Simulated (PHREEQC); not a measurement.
0.016 mol of Quartz (SiO2) reacts with 1 kg of water at 40 °C by the database's rate law, with 1.4 m² per mol, salt factor 1. O2 is buffered at 0.21 atm. CO2 from the air is kept out. Precipitation was switched off in this run.

Equilibrium calculation in PHREEQC: ion-association model, phreeqc.dat.

| time (s) | dissolved Si (mol/kgw) | SI of Quartz |
|---|---|---|
| 70000 | 1.81e-10 | -5.97 |
| 111000 | 2.88e-10 | -5.77 |
| 176000 | 4.56e-10 | -5.57 |
| 279000 | 7.23e-10 | -5.37 |
| 442000 | 1.14e-9 | -5.17 |
| 700000 | 1.81e-9 | -4.97 |
| 1110000 | 2.88e-9 | -4.77 |
| 1760000 | 4.56e-9 | -4.57 |
| 2790000 | 7.23e-9 | -4.37 |
| 4420000 | 1.14e-8 | -4.17 |
| 7000000 | 1.81e-8 | -3.97 |
| 1.11e7 | 2.87e-8 | -3.77 |
| 1.76e7 | 4.56e-8 | -3.57 |
| 2.79e7 | 7.22e-8 | -3.37 |
| 4.42e7 | 1.14e-7 | -3.17 |
| 7.00e7 | 1.81e-7 | -2.97 |

Species that the database lacks are ignored. At this temperature some constants are extrapolated from 25 °C, and those without enthalpy data are left unchanged.
